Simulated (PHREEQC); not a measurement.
PHREEQC input (ion-association model, wateq4f.dat):

```
SOLUTION 1
  temp 20
  units mol/kgw
  pH 7 charge
  I 0.29
  Cs 0.29
  C(4) 1 CO2(g) 0
END
```

Output (species under 1e-10 mol/kgw left out):

```
Initial solution 1.

-----------------------------Solution composition------------------------------

	Elements           Molality       Moles

	C(4)              3.682e-02   3.682e-02  Equilibrium with CO2(g)
	Cs                2.900e-01   2.900e-01
	I                 2.900e-01   2.900e-01

----------------------------Description of solution----------------------------

                                       pH  =   3.880      Charge balance
                                       pe  =   4.000
                        Activity of water  =   0.990
                 Ionic strength (mol/kgw)  =   2.902e-01
                       Mass of water (kg)  =   1.000e+00
                 Total alkalinity (eq/kg)  =   1.504e-17
                       Total CO2 (mol/kg)  =   3.682e-02
                       Temperature (°C)  =  20.00
                  Electrical balance (eq)  =   1.092e-17
 Percent error, 100*(Cat-|An|)/(Cat+|An|)  =   0.00
                               Iterations  =  12
                                  Total H  = 1.110128e+02
                                  Total O  = 5.558003e+01

----------------------------Distribution of species----------------------------

                                               Log       Log       Log    mole V
   Species          Molality    Activity  Molality  Activity     Gamma  cm³/mol

   H+              1.682e-04   1.320e-04    -3.774    -3.880    -0.105      0.00
   H2O             5.551e+01   9.895e-01     1.744    -0.005     0.000     18.05
C(4)          3.682e-02
   CO2             3.665e-02   3.919e-02    -1.436    -1.407     0.029     (0)
   HCO3-           1.682e-04   1.220e-04    -3.774    -3.914    -0.139     (0)
   CO3-2           1.406e-10   3.892e-11    -9.852   -10.410    -0.558     (0)
Cs            2.900e-01
   Cs+             2.900e-01   2.135e-01    -0.538    -0.671    -0.133     (0)
I             2.900e-01
   I-              2.900e-01   2.135e-01    -0.538    -0.671    -0.133     (0)

------------------------------Saturation indices-------------------------------

  Phase               SI** log IAP   log K(293 K,   1 atm)

  CO2(g)            0.00     -1.41   -1.41  CO2
  H2(g)           -15.76    -18.89   -3.13  H2
  H2O(g)           -1.65     -0.00    1.64  H2O
  O2(g)           -53.40    -56.26   -2.85  O2

**For a gas, SI = log10(fugacity). Fugacity = pressure * phi / 1 atm.
  For ideal gases, phi = 1.
```

No solid was allowed to form. Complexes and solids missing from the database can't appear. Rows of some solids may be left out of the saturation table. The pe isn't typed and stays at its default of 4, so the indices of metals, sulfur and redox gases mean little.
